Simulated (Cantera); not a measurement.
A closed system holds: 1 mol FeS, 4.3 mol O2.

Equilibrium computed with Cantera from the NASA thermochemical tables; the gas is ideal and each condensed phase is pure. Candidate condensed phases: Fe, FeO, FeS, FeSO4, FeS2, Fe2O3, Fe2(SO4)3, Fe3O4, S; 12 gas species. Rates play no part.

Q: What condenses at these points (T in °C, P in Pa): (1325, 1000); (1350, 160000); (1225, 2000000); (1325, 2000000); (1175, 2300)?

A: 
```tsv
T (°C)	P in Pa	condensed phases	Fe condensed (%)
1325	1000	Fe3O4	100.0
1350	160000	Fe2O3	100.0
1225	2000000	Fe2O3	100.0
1325	2000000	Fe2O3	100.0
1175	2300	Fe2O3	100.0
```
